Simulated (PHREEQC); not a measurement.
PHREEQC input (ion-association model, wateq4f.dat):

```
SOLUTION 1
  temp 20
  units mol/kgw
  pH 7 charge
  Se(6) 0.018
  Na 0.036
  Cl 0.0006
END
```

Output:

```
Initial solution 1.

-----------------------------Solution composition------------------------------

	Elements           Molality       Moles

	Cl                6.000e-04   6.000e-04
	Na                3.600e-02   3.600e-02
	Se(6)             1.800e-02   1.800e-02

----------------------------Description of solution----------------------------

                                       pH  =   3.416      Charge balance
                                       pe  =   4.000
                        Activity of water  =   0.999
                 Ionic strength (mol/kgw)  =   5.430e-02
                       Mass of water (kg)  =   1.000e+00
                 Total alkalinity (eq/kg)  =  -6.000e-04
                       Temperature (°C)  =  20.00
                  Electrical balance (eq)  =   2.667e-10
 Percent error, 100*(Cat-|An|)/(Cat+|An|)  =   0.00
                               Iterations  =   6
                                  Total H  = 1.110130e+02
                                  Total O  = 5.557822e+01

----------------------------Distribution of species----------------------------

                                               Log       Log       Log    mole V
   Species          Molality    Activity  Molality  Activity     Gamma  cm³/mol

   H+              4.512e-04   3.841e-04    -3.346    -3.416    -0.070      0.00
   OH-             2.187e-11   1.766e-11   -10.660   -10.753    -0.093     (0)
   H2O             5.551e+01   9.991e-01     1.744    -0.000     0.000     18.05
Cl            6.000e-04
   Cl-             6.000e-04   4.853e-04    -3.222    -3.314    -0.092     (0)
H(0)          2.170e-18
   H2              1.085e-18   1.099e-18   -17.964   -17.959     0.005     (0)
Na            3.600e-02
   Na+             3.600e-02   2.952e-02    -1.444    -1.530    -0.086     (0)
O(0)          0.000e+00
   O2              0.000e+00   0.000e+00   -58.109   -58.104     0.005     (0)
Se(6)         1.800e-02
   SeO4-2          1.785e-02   7.985e-03    -1.748    -2.098    -0.349     (0)
   HSeO4-          1.488e-04   1.217e-04    -3.827    -3.915    -0.087     (0)

------------------------------Saturation indices-------------------------------

  Phase               SI** log IAP   log K(293 K,   1 atm)

  H2(g)           -14.83    -17.96   -3.13  H2
  H2O(g)           -1.64     -0.00    1.64  H2O
  Halite           -6.41     -4.84    1.57  NaCl
  O2(g)           -55.25    -58.10   -2.85  O2

**For a gas, SI = log10(fugacity). Fugacity = pressure * phi / 1 atm.
  For ideal gases, phi = 1.
```

No solid was allowed to form. Rows of some solids may be left out of the saturation table. The pe isn't typed and stays at its default of 4, so the indices of metals, sulfur and redox gases mean little.
